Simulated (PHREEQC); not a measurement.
A made-up water analysis in mmol/kgw, 60 °C, pH 6.6:

| constituent | mmol/kgw |
|---|---|
| Na | 128 |
| K | 2.5 |
| Ca | 0.424 |
| Mg | 26.7 |
| Cl | 161 |
| S(6) | 5.87 |
| Alkalinity (meq/kgw) | 5.24 |
| Ba | 0.02 |

Valence states are taken as typed.

Computed with PHREEQC (Pitzer model, pitzer.dat).

Precipitation was switched off in this run.

Q: Order these C species by the share of C that they hold, largest first: CO2, HCO3-, MgCO3.

A: HCO3- (75 %), CO2 (25 %), MgCO3 (0.16 %)

The pH is 6.60 and the ionic strength 0.214 mol/kgw. Examples of supersaturated solids here: Barite. Others may be too. At this temperature some constants are extrapolated from 25 °C, and those without enthalpy data are left unchanged.
